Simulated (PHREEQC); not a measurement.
Predominance of Cu at 25 °C: total Cu 0.002 mol/kgw, in an inert sodium salt; pH is set by adding NaOH or an inert acid, and the ionic strength runs from 0.0088 to 0.14 mol/kgw over the map. No CO2 enters from the air. The second axis is pe, inside the stability field of water, with full redox equilibrium. Only these solids could form: Tenorite, CuMetal, Cuprite.  Each point names the form that holds most of the Cu.

Equilibrium calculation in PHREEQC: ion-association model, wateq4f.dat.

At pe = 5, how does the predominant form change with pH (grid from 1 to 13, step 1)?

Cu+2 at pH 1 to 4; Cuprite (solid) at pH 5 to 6; Tenorite (solid) at pH 7 to 13.

At pe = 12.5, how does the predominant form change with pH (grid from 1 to 7, step 1)?

Cu+2 at pH 1 to 5; Tenorite (solid) at pH 6 to 7.

Phases and species missing from the database can't appear, and slow reactions may keep a real system off this map.
